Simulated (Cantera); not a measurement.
Input (Python, Cantera):

```python
import numpy as np
import cantera as ct

gas = ct.Solution("gri30.yaml")
gas.TPX = 1448, 150000, {'C2H4': 0.0043, 'O2': 0.032, 'N2': 1}
reactor = ct.IdealGasConstPressureReactor(gas, energy="off", clone=False)
net = ct.ReactorNet([reactor])
net.rtol, net.atol = 1e-08, 1e-18
show = ['C2H4', 'O2', 'H2O', 'H2', 'NO2', 'CO']
times = np.geomspace(5e-06, 1, 9)

steps = ct.SolutionArray(gas, extra=["t"])
rows = []
print(f"{'t/s':>10s}{'T/K':>9s}{'P/Pa':>11s}" + "".join(f"{s:>11s}" for s in show))
for t in times:
    while net.time < t:
        t_next = net.step()
        steps.append(gas.state, t=t_next)
    rows.append([np.interp(t, steps.t, y) for y in (steps.T, steps.P, *steps(*show).X.T)])
    print(f"{t:10.3e}{rows[-1][0]:9.1f}{rows[-1][1]:11.4g}" + "".join(f"{x:11.3e}" for x in rows[-1][2:]))
rate = np.gradient(steps.T, steps.t)
print("integrator steps:", len(steps.t))
if steps.T.max() > steps.T[0] + 200:
    print(f"time of steepest temperature rise: {steps.t[rate.argmax()]:.4e} s")
gas.TPX = 1448, 150000, {'C2H4': 0.0043, 'O2': 0.032, 'N2': 1}
gas.equilibrate("TP")
print(f"equilibrium (TP): T = {gas.T:.1f} K  " + "  ".join(f"{s} {gas[s].X[0]:.3e}" for s in show))
```

Result:

```
       t/s      T/K       P/Pa       C2H4         O2        H2O         H2        NO2         CO
 5.000e-06   1448.0    1.5e+05  4.149e-03  3.088e-02  2.301e-11  9.887e-08  9.148e-26  1.061e-10
 2.299e-05   1448.0    1.5e+05  4.149e-03  3.088e-02  2.396e-09  4.565e-07  5.024e-23  4.673e-09
 1.057e-04   1448.0    1.5e+05  3.994e-03  3.072e-02  4.866e-05  3.741e-05  5.234e-14  7.380e-05
 4.862e-04   1448.0    1.5e+05  2.478e-24  1.984e-02  7.633e-03  2.054e-04  1.743e-09  3.732e-03
 2.236e-03   1448.0    1.5e+05  1.624e-18  1.863e-02  8.159e-03  3.517e-05  6.947e-09  5.967e-04
 1.028e-02   1448.0    1.5e+05  1.778e-30  1.843e-02  8.270e-03  2.783e-06  1.654e-08  4.211e-05
 4.729e-02   1448.0    1.5e+05  2.758e-31  1.843e-02  8.291e-03  2.257e-07  1.043e-08  1.690e-06
 2.175e-01   1448.0    1.5e+05  8.009e-29  1.843e-02  8.295e-03  5.202e-08  5.784e-09  1.354e-07
 1.000e+00   1448.0    1.5e+05 -8.513e-37  1.843e-02  8.295e-03  4.624e-08  5.592e-09  1.096e-07
integrator steps: 2070
equilibrium (TP): T = 1448.0 K  C2H4 3.969e-50  O2 1.827e-02  H2O 8.295e-03  H2 4.643e-08  NO2 7.011e-07  CO 1.101e-07
```

Computed with Cantera and GRI-Mech 3.0 (53 species, 325 reactions). GRI-Mech 3.0 was tuned for natural gas; its chemistry of ethylene as a main component is partial and can be far from experiment.
